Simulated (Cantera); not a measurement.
A closed system holds: 1 mol CHF3, 1.3 mol CH4, at 1775 K and 133 Pa.

Method: chemical equilibrium by Gibbs-energy minimisation in Cantera with the NASA 1993 tables (ideal gas, pure condensed phases). Candidate condensed phases: C, C6H6, C7H8, C8H18; 95 gas species. Equilibrium is a limit: real reactors are often held back by kinetics, nucleation or transport.

Base state: HF 0.651, H2 0.345, H 0.00465, C2H2 (acetylene) 4.91e-5 (mole fractions); condensed: C(graphite).

Question: What changes in the equilibrium state with this change: CH4 from 1.3 to 0.007 mol?

Answer: 
```csv
species,before,after
HF,0.651,0.663
CF4,<1e-9,0.304
CF2,<1e-9,0.0205
H2,0.345,5.17e-9
F,1.29e-6,0.0107
CF3,<1e-9,0.00112
C2H2 (acetylene),4.91e-5,<1e-9
"C(graphite), mol",2.30,0.502
```
Gases not in the tables: C2F6 and larger saturated fluorocarbons.

Question: What changes in the equilibrium state with this change: temperature from 1775 K to 1000 K?

Answer: 
```csv
species,before,after
HF,0.651,0.652
H2,0.345,0.348
CH4,1.33e-7,1.54e-5
H,0.00465,3.67e-8
C2H2 (acetylene),4.91e-5,<1e-9
"C(graphite), mol",2.30,2.30
```
